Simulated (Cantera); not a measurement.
## Stirred combustor or abatement burner

A perfectly stirred reactor is fed with 5.45 % C₂H₆, 19.9 % O₂, 74.7 % N₂, equivalence ratio 0.96, at 500000 Pa; it is adiabatic with a 550 K inlet, and is followed from long to short residence time, starting on the burning branch (τ in s: 0.1, 0.043, 0.018, 0.0076, 0.0032, 0.0013, 0.00056, 0.00023, 9.8e-05, 4.1e-05, 1.7e-05, 7.2e-06, 3e-06).

Computed with Cantera and GRI-Mech 3.0 (53 species, 325 reactions).

```json
[
 {"τ (s)": "0.10", "T (K)": "2399", "x C₂H₆": "3.74e-8", "x O₂": "0.0108", "x HCO": "7.26e-9", "x CH₂O": "9.71e-8", "x N₂O": "5.02e-7", "x O": "0.000412", "x CH₂": "2.55e-8"},
 {"τ (s)": "0.043", "T (K)": "2398", "x C₂H₆": "8.63e-8", "x O₂": "0.0111", "x HCO": "1.34e-8", "x CH₂O": "2.20e-7", "x N₂O": "5.17e-7", "x O": "0.000430", "x CH₂": "5.82e-8"},
 {"τ (s)": "0.018", "T (K)": "2395", "x C₂H₆": "2.04e-7", "x O₂": "0.0116", "x HCO": "2.85e-8", "x CH₂O": "4.99e-7", "x N₂O": "5.36e-7", "x O": "0.000464", "x CH₂": "1.34e-7"},
 {"τ (s)": "0.0076", "T (K)": "2388", "x C₂H₆": "4.77e-7", "x O₂": "0.0124", "x HCO": "6.34e-8", "x CH₂O": "1.07e-6", "x N₂O": "5.57e-7", "x O": "0.000529", "x CH₂": "2.95e-7"},
 {"τ (s)": "0.0032", "T (K)": "2372", "x C₂H₆": "1.11e-6", "x O₂": "0.0136", "x HCO": "1.44e-7", "x CH₂O": "2.16e-6", "x N₂O": "5.81e-7", "x O": "0.000654", "x CH₂": "6.14e-7"},
 {"τ (s)": "0.0013", "T (K)": "2342", "x C₂H₆": "2.66e-6", "x O₂": "0.0154", "x HCO": "3.42e-7", "x CH₂O": "4.13e-6", "x N₂O": "6.02e-7", "x O": "0.000895", "x CH₂": "1.22e-6"},
 {"τ (s)": "0.00056", "T (K)": "2301", "x C₂H₆": "5.87e-6", "x O₂": "0.0175", "x HCO": "7.74e-7", "x CH₂O": "7.33e-6", "x N₂O": "6.06e-7", "x O": "0.00126", "x CH₂": "2.20e-6"},
 {"τ (s)": "0.00023", "T (K)": "2246", "x C₂H₆": "1.33e-5", "x O₂": "0.0204", "x HCO": "1.86e-6", "x CH₂O": "1.38e-5", "x N₂O": "5.87e-7", "x O": "0.00181", "x CH₂": "3.98e-6"},
 {"τ (s)": "9.8e-5", "T (K)": "2182", "x C₂H₆": "2.94e-5", "x O₂": "0.0238", "x HCO": "4.39e-6", "x CH₂O": "2.69e-5", "x N₂O": "5.51e-7", "x O": "0.00241", "x CH₂": "7.01e-6"},
 {"τ (s)": "4.1e-5", "T (K)": "2103", "x C₂H₆": "7.04e-5", "x O₂": "0.0287", "x HCO": "1.07e-5", "x CH₂O": "5.85e-5", "x N₂O": "5.00e-7", "x O": "0.00288", "x CH₂": "1.30e-5"},
 {"τ (s)": "1.7e-5", "T (K)": "1982", "x C₂H₆": "0.000236", "x O₂": "0.0392", "x HCO": "2.72e-5", "x CH₂O": "0.000169", "x N₂O": "3.97e-7", "x O": "0.00233", "x CH₂": "2.90e-5"},
 {"τ (s)": "7.2e-6", "T (K)": "550", "x C₂H₆": "0.0545", "x O₂": "0.199", "x HCO": "<1e-12", "x CH₂O": "<1e-12", "x N₂O": "<1e-12", "x O": "<1e-12", "x CH₂": "<1e-12"},
 {"τ (s)": "3.0e-6", "T (K)": "550", "x C₂H₆": "0.0545", "x O₂": "0.199", "x HCO": "<1e-12", "x CH₂O": "<1e-12", "x N₂O": "<1e-12", "x O": "<1e-12", "x CH₂": "<1e-12"}
]
```
x: mole fraction; the columns are a selection and need not sum to one.
